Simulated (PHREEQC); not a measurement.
Solution (25 °C): 0.99 mmol/kgw Na2SO4, 2.3 mmol/kgw TMAH and 140 mmol/kgw Na2CO3. Closed to the air; pH follows from the charge balance.

Model: ion-association model, wateq4f.dat, run in PHREEQC.

Each row changes one thing in this solution. Precipitation was switched off in this run.

```tsv
case	pH	ionic strength (mol/kgw)	Na+ (mol/kgw)
as made	11.46	0.279	0.210
Na2SO4 left out	11.46	0.277	0.208
Na2SO4 replaced by NaAsO2 at the same molality	11.46	0.278	0.209
Na2CO3 left out	11.33	0.00526	0.00197
0.002 mol/kgw H4SiO4 added	11.31	0.279	0.210
Na2CO3 from 0.14 to 0.07 mol/kgw	11.44	0.157	0.113
```

(CH3)4N+ isn't in the database: it is added as a free cation with an ion size of 4 Å.
